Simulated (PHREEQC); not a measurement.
Consider water at 25 °C with 8.8 mmol/kgw KOH, 0.017 mmol/kgw CO2 and 43 mmol/kgw (CH3)4NCl. Closed to the air; pH follows from the charge balance.

All values are PHREEQC results (ion-association model, wateq4f.dat), not measurements.

```json
[
 {"quantity": "pH", "before": "11.85", "after": "9.14"},
 {"quantity": "ionic strength (mol/kgw)", "before": "0.0518", "after": "0.0691"},
 {"quantity": "CO3-2 (mol/kgw)", "before": "1.67e-5", "after": "1.85e-6"},
 {"quantity": "HCO3- (mol/kgw)", "before": "2.84e-7", "after": "1.51e-5"}
]
```

Question: What was changed between the two runs?
A) KOH from 0.0088 to 0.00088 mol/kgw
B) KOH replaced by K2HPO4 at the same molality
C) diluted 5-fold with water
D) diluted 100-fold with water
E) (CH3)4NCl left out

Answer: B, KOH replaced by K2HPO4 at the same molality

Precipitation was switched off in this run. (CH3)4N+ isn't in the database: it is added as a free cation with an ion size of 4 Å. H3PO4, which wateq4f.dat lacks, is added to it with the constant of phreeqc.dat.
